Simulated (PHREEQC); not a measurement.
Synthetic water in mg/L, 40 °C, pH 7.4, pe 12.2:

```json
[
 {"constituent": "Na", "mg/L": "3250"},
 {"constituent": "K", "mg/L": "669"},
 {"constituent": "Ca", "mg/L": "245"},
 {"constituent": "Mg", "mg/L": "13.7"},
 {"constituent": "Cl", "mg/L": "5580"},
 {"constituent": "S(6) as SO4", "mg/L": "1040"},
 {"constituent": "Alkalinity as HCO3", "mg/L": "0.48"},
 {"constituent": "O(0) (dissolved oxygen)", "mg/L": "6.84"},
 {"constituent": "Pb", "mg/L": "8.63"},
 {"constituent": "Ba", "mg/L": "2.75"},
 {"constituent": "Cd", "mg/L": "8.43"}
]
```

Valence states are taken as typed.

All values are PHREEQC results (ion-association model, phreeqc.dat), not measurements.

```tsv
quantity	before	after
ionic strength (mol/kgw)	0.187	0.219
SO4-2 (mol/kgw)	0.00794	0.0248
Ca+2 (mol/kgw)	0.00543	0.00446
CaSO4 (mol/kgw)	0.000755	0.00173
Mg+2 (mol/kgw)	0.000454	0.000333
SI of Anglesite (PbSO4)	-0.47	-0.08
SI of Gypsum (CaSO4:2H2O)	-0.81	-0.44
```

Name the change that produced these shifts.
(A) S(6) from 1040 to 3120 mg/L
(B) pH from 7.4 to 7.7 at the same alkalinity
(C) S(6) from 1040 to 520 mg/L

A, S(6) from 1040 to 3120 mg/L

This is a speciation only: nothing precipitates in the calculation. Some of these states are supersaturated (in Pb(OH)2, Barite, for instance). At this temperature some constants are extrapolated from 25 °C, and those without enthalpy data are left unchanged.
